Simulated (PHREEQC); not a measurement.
PHREEQC input (ion-association model, wateq4f.dat):

```
SOLUTION_SPECIES
  PO4-3 + 3H+ = H3PO4  # constants of phreeqc.dat
    -log_k 21.721
    -delta_h -10.1 kJ
SOLUTION 1
  temp 25
  units mol/kgw
  pH 7 charge
  F 0.072
  P 0.00051
  K 0.00118
  Cl 0.00126
END
```

Output:

```
Initial solution 1.

-----------------------------Solution composition------------------------------

	Elements           Molality       Moles

	Cl                1.260e-03   1.260e-03
	F                 7.200e-02   7.200e-02
	K                 1.180e-03   1.180e-03
	P                 5.100e-04   5.100e-04

----------------------------Description of solution----------------------------

                                       pH  =   2.183      Charge balance
                                       pe  =   4.000
                        Activity of water  =   0.999
                 Ionic strength (mol/kgw)  =   8.322e-03
                       Mass of water (kg)  =   1.000e+00
                 Total alkalinity (eq/kg)  =  -7.259e-02
                       Temperature (°C)  =  25.00
                  Electrical balance (eq)  =  -1.854e-14
 Percent error, 100*(Cat-|An|)/(Cat+|An|)  =  -0.00
                               Iterations  =   9
                                  Total H  = 1.110860e+02
                                  Total O  = 5.550826e+01

----------------------------Distribution of species----------------------------

                                               Log       Log       Log    mole V
   Species          Molality    Activity  Molality  Activity     Gamma  cm³/mol

   H+              7.142e-03   6.564e-03    -2.146    -2.183    -0.037      0.00
   OH-             1.678e-12   1.523e-12   -11.775   -11.817    -0.042     (0)
   H2O             5.551e+01   9.987e-01     1.744    -0.001     0.000     18.07
Cl            1.260e-03
   Cl-             1.260e-03   1.144e-03    -2.900    -2.942    -0.042     (0)
F             7.200e-02
   HF              5.069e-02   5.078e-02    -1.295    -1.294     0.001     (0)
   H2F2            6.708e-03   6.721e-03    -2.173    -2.173     0.001     (0)
   F-              5.684e-03   5.158e-03    -2.245    -2.287    -0.042     (0)
   HF2-            1.107e-03   1.005e-03    -2.956    -2.998    -0.042     (0)
H(0)          6.090e-16
   H2              3.045e-16   3.051e-16   -15.516   -15.516     0.001     (0)
K             1.180e-03
   K+              1.180e-03   1.071e-03    -2.928    -2.970    -0.042     (0)
   KHPO4-          5.360e-12   4.888e-12   -11.271   -11.311    -0.040     (0)
O(0)          0.000e+00
   O2              0.000e+00   0.000e+00   -61.351   -61.350     0.001     (0)
P             5.100e-04
   H2PO4-          2.713e-04   2.474e-04    -3.567    -3.607    -0.040     (0)
   H3PO4           2.387e-04   2.391e-04    -3.622    -3.621     0.001     (0)
   HPO4-2          3.397e-09   2.340e-09    -8.469    -8.631    -0.162     (0)
   KHPO4-          5.360e-12   4.888e-12   -11.271   -11.311    -0.040     (0)
   PO4-3           3.717e-19   1.607e-19   -18.430   -18.794    -0.364     (0)

------------------------------Saturation indices-------------------------------

  Phase               SI** log IAP   log K(298 K,   1 atm)

  H2(g)           -12.37    -15.52   -3.15  H2
  H2O(g)           -1.51     -0.00    1.51  H2O
  O2(g)           -58.46    -61.35   -2.89  O2

**For a gas, SI = log10(fugacity). Fugacity = pressure * phi / 1 atm.
  For ideal gases, phi = 1.
```

No solid was allowed to form. Species that the database lacks are ignored. wateq4f.dat counts part of the HF as a dimer, H2F2, which phreeqc.dat doesn't know; its constant is uncertain. H3PO4, which wateq4f.dat lacks, is added to it with the constant of phreeqc.dat. Rows of some solids may be left out of the saturation table. The pe isn't typed and stays at its default of 4, so the indices of metals, sulfur and redox gases mean little.
